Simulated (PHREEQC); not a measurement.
Part of a PHREEQC output (ion-association model, wateq4f.dat) (species under 1e-09 mol/kgw left out):

```
Initial solution 1.

-----------------------------Solution composition------------------------------

	Elements           Molality       Moles

	N(5)              8.000e-03   8.000e-03
	Na                3.600e-04   3.600e-04
	Ni                4.000e-03   4.000e-03
	S(6)              2.900e-04   2.900e-04

----------------------------Description of solution----------------------------

                                       pH  =   3.707      Charge balance
                                       pe  =   4.000
                        Activity of water  =   1.000
                 Ionic strength (mol/kgw)  =   1.259e-02
                       Mass of water (kg)  =   1.000e+00
                 Total alkalinity (eq/kg)  =  -2.200e-04
                       Temperature (°C)  =  25.00
                  Electrical balance (eq)  =   2.566e-11
 Percent error, 100*(Cat-|An|)/(Cat+|An|)  =   0.00
                               Iterations  =   7
                                  Total H  = 1.110127e+02
                                  Total O  = 5.553138e+01

----------------------------Distribution of species----------------------------

                                               Log       Log       Log    mole V
   Species          Molality    Activity  Molality  Activity     Gamma  cm³/mol

   H+              2.170e-04   1.966e-04    -3.664    -3.707    -0.043      0.00
   H2O             5.551e+01   9.998e-01     1.744    -0.000     0.000     18.07
N(5)          8.000e-03
   NO3-            8.000e-03   7.105e-03    -2.097    -2.148    -0.052     (0)
Na            3.600e-04
   Na+             3.597e-04   3.214e-04    -3.444    -3.493    -0.049     (0)
   NaSO4-          2.519e-07   2.257e-07    -6.599    -6.647    -0.048     (0)
Ni            4.000e-03
   Ni+2            3.932e-03   2.492e-03    -2.405    -2.603    -0.198     (0)
   NiSO4           6.787e-05   6.806e-05    -4.168    -4.167     0.001     (0)
   NiOH+           1.961e-09   1.750e-09    -8.708    -8.757    -0.050     (0)
S(6)          2.900e-04
   SO4-2           2.189e-04   1.401e-04    -3.660    -3.854    -0.194     (0)
   NiSO4           6.787e-05   6.806e-05    -4.168    -4.167     0.001     (0)
   HSO4-           2.998e-06   2.677e-06    -5.523    -5.572    -0.049     (0)
   NaSO4-          2.519e-07   2.257e-07    -6.599    -6.647    -0.048     (0)

------------------------------Saturation indices-------------------------------

  Phase               SI** log IAP   log K(298 K,   1 atm)

  Bunsenite        -7.64      4.81   12.45  NiO
  H2(g)           -15.41    -18.56   -3.15  H2
  H2O(g)           -1.51     -0.00    1.51  H2O
  Mirabilite       -9.73    -10.84   -1.11  Na2SO4:10H2O
  Morenosite       -4.10     -6.46   -2.36  NiSO4:7H2O
  Ni(OH)2          -5.99      4.81   10.80  Ni(OH)2
  Ni4(OH)6SO4     -24.03      7.97   32.00  Ni4(OH)6SO4
  O2(g)           -52.36    -55.25   -2.89  O2
  Retgersite       -4.42     -6.46   -2.04  NiSO4:6H2O
  Thenardite      -10.66    -10.84   -0.18  Na2SO4

**For a gas, SI = log10(fugacity). Fugacity = pressure * phi / 1 atm.
  For ideal gases, phi = 1.
```

Problem. What share of the Ni does its main species hold, and what mean charge does dissolved Ni carry?

Solution. Ni+2 holds 98 % of the Ni; over all its species the charge per Ni is 1.97.

No solid was allowed to form. Complexes and solids missing from the database can't appear. Rows of some solids may be left out of the saturation table. The pe isn't typed and stays at its default of 4, so the indices of metals, sulfur and redox gases mean little.
